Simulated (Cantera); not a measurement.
What does this Cantera script print?

```python
import numpy as np
import cantera as ct

gas_names = """
    C CH CH2 CH3 CH2OH CH3O CH4 CH3OH CN CO CO2 COOH C2 C2H CHCO,ketyl C2H2,acetylene C2H2,vinylidene
    CH2CO,ketene C2H3,vinyl CH3CN CH3CO,acetyl C2H4 C2H4O,ethylen CH3CHO,ethanal CH3COOH (HCOOH)2 C2H5
    C2H6 CH3OCH3 C2H5OH CCN CNC C2N2 C2O C3 C3H3,propargyl C3H4,allene C3H4,propyne C3H4,cyclo-
    C3H5,allyl C3H6,propylene C3H6,cyclo- C3H6O C3H7,n-propyl C3H7,i-propyl C3H8 C3H8O,1propanol
    C3H8O,2propanol C3O2 C4 C4H2 C4H4,1,3-cyclo- C4H6,butadiene C4H6,2-butyne C4H6,cyclo- C4H8,1-butene
    C4H8,cis2-buten C4H8,tr2-butene C4H8,isobutene C4H8,cyclo- (CH3COOH)2 C4H9,n-butyl C4H9,i-butyl
    C4H9,s-butyl C4H9,t-butyl C4H10,isobutane C4H10,n-butane C4N2 C5 C5H6,1,3cyclo- C5H8,cyclo-
    C5H10,1-pentene C5H10,cyclo- C5H11,pentyl C5H11,t-pentyl C5H12,n-pentane C5H12,i-pentane
    CH3C(CH3)2CH3 C6H2 C6H5,phenyl C6H5O,phenoxy C6H6 C6H5OH,phenol C6H10,cyclo- C6H12,1-hexene
    C6H12,cyclo- C6H13,n-hexyl C7H7,benzyl C7H8 C7H8O,cresol C7H14,1-heptene C7H15,n-heptyl
    C7H16,n-heptane C8H8,styrene C8H10,ethylbenz C8H16,1-octene C8H17,n-octyl C8H18,isooctane
    C8H18,n-octane C9H19,n-nonyl C10H8,naphthale C10H21,n-decyl C12H9,o-bipheny C12H10,bipheny Cu CuO
    Cu2 H HCN HCO HCCN HNC HNCO HNO HNO2 HNO3 HO2 H2 HCHO,formaldehy HCOOH H2O H2O2 N NCO NH NH2 NH3
    NH2OH NO NO2 NO3 N2 N2H2 N2H4 N2O O OH O2 O3
""".split()
cond_names = """
    C(gr) C6H6(L) C7H8(L) C8H18(L),n-octa Cu(cr) Cu(L) CuO(s) CuO2H2(s) Cu2O(s) Cu2O(L) H2O(s) H2O(L)
""".split()


def load(file, names, dense=False):
    # The tables refer to 1 bar. Condensed volumes are neglected.
    table = {s.name: s for s in ct.Species.list_from_file(file)}
    out = []
    for n in names:
        d = dict(table[n].input_data)
        d["thermo"] = dict(d["thermo"], **{"reference-pressure": 1e5})
        if dense:
            d["equation-of-state"] = {"model": "constant-volume", "density": "1e6 g/cm^3"}
        out.append(ct.Species.from_dict(d))
    return out


gas = ct.Solution(thermo="ideal-gas", species=load("nasa_gas.yaml", gas_names))
cond = {s.name: ct.Solution(thermo="fixed-stoichiometry", species=[s], name=s.name)
        for s in load("nasa_condensed.yaml", cond_names, dense=True)}
atoms = {
    'Cu': {'Cu': 1},
    'CO': {'C': 1, 'O': 1},
    'H2': {'H': 2},
    'NH3': {'N': 1, 'H': 3},
}
top_T = {'C(gr)': 4500, 'CuO(s)': 1390}  # K; cautious upper limits of use, not melting points


def equilibrate(T, P, feed):
    n = {}
    for name, mol in feed.items():
        for a, k in atoms[name].items():
            n[a] = n.get(a, 0.0) + k * mol
    gas.TPX = T, P, n
    mass = sum(n.values()) * gas.mean_molecular_weight
    gas.equilibrate("TP")
    valid = [c for c in cond.values() if c.min_temp <= T <= top_T.get(c.name, c.max_temp)]
    mix = ct.Mixture([(gas, mass / gas.mean_molecular_weight)] + [(c, 0.0) for c in valid])
    mix.T, mix.P = T, P
    mix.equilibrate("TP", solver="vcs", rtol=1e-11, max_steps=5000)
    return mix


results = []
feed = {'Cu': 1, 'CO': 0.13, 'H2': 1, 'NH3': 2.2}  # mol
T = 1548.15  # K
for P in [10, 120, 1600, 19000, 240000, 3000000]:
    mix = equilibrate(T, P, feed)
    results.append((T, P, feed, dict(zip(mix.species_names, mix.species_moles))))
    x = sorted(zip(gas.X, gas.species_names), reverse=True)
    print(f"T = {T:g} K  P = {P:g} Pa  gas = {mix.phase_moles(0):.4g} mol")
    print("   x: " + "  ".join(f"{s} {v:.3e}" for v, s in x if v > 0.0001))
    print("   condensed (mol): " + ("  ".join(f"{mix.phase(i).name} {mix.phase_moles(i):.4g}"
          for i in range(1, mix.n_phases) if mix.phase_moles(i) > 1e-12) or "none"))
```

Output:

```
T = 1548.15 K  P = 10 Pa  gas = 6.538 mol
   x: H2 6.565e-01  N2 1.683e-01  Cu 1.528e-01  CO 1.988e-02  H 2.499e-03
   condensed (mol): none
T = 1548.15 K  P = 120 Pa  gas = 5.617 mol
   x: H2 7.652e-01  N2 1.958e-01  CO 2.314e-02  Cu 1.502e-02  H 7.789e-04
   condensed (mol): Cu(L) 0.9155
T = 1548.15 K  P = 1600 Pa  gas = 5.537 mol
   x: H2 7.765e-01  N2 1.987e-01  CO 2.346e-02  Cu 1.127e-03  H 2.149e-04
   condensed (mol): Cu(L) 0.9938
T = 1548.15 K  P = 19000 Pa  gas = 5.53 mol
   x: H2 7.774e-01  N2 1.989e-01  CO 2.345e-02
   condensed (mol): Cu(L) 0.9995
T = 1548.15 K  P = 240000 Pa  gas = 5.525 mol
   x: H2 7.770e-01  N2 1.990e-01  CO 2.309e-02  H2O 4.316e-04  CH4 3.635e-04
   condensed (mol): Cu(L) 1
T = 1548.15 K  P = 3e+06 Pa  gas = 5.478 mol
   x: H2 7.708e-01  N2 2.005e-01  CO 1.917e-02  H2O 4.476e-03  CH4 4.441e-03  NH3 4.891e-04
   condensed (mol): Cu(L) 1
```

These are equilibrium values from Cantera (NASA tables, ideal gas, pure condensed phases), not measurements of a reactor.
